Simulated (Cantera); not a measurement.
Feed: 1 mol Ti(NMe2)4, 2.5 mol H2, at 1375 K and 28.0 Pa.

These are equilibrium values from Cantera (NASA tables, ideal gas, pure condensed phases), not measurements of a reactor. Candidate condensed phases: C, C6H6, C7H8, C8H18, Ti, TiC, TiN; 93 gas species. The feed counts by its element totals alone. TiC: taken at fixed stoichiometry. Rates play no part.

Question: What is the equilibrium state?

Answer: 
* **x(H2)**: 0.879
* **x(N2)**: 0.121
* **x(H)**: 0.000192
* **x(HCN)**: 0.000132
* **x(C2H2 (acetylene))**: 1.56e-6
* **x(HNC)**: 1.43e-6
* **x(CH4)**: 1.08e-6
* **n(C(graphite))**: 7.00 mol
* **n(TiC(s))**: 1.00 mol
* **gas amount**: 16.50 mol
* **log10 activity of Ti(β) (absent)**: -6.37
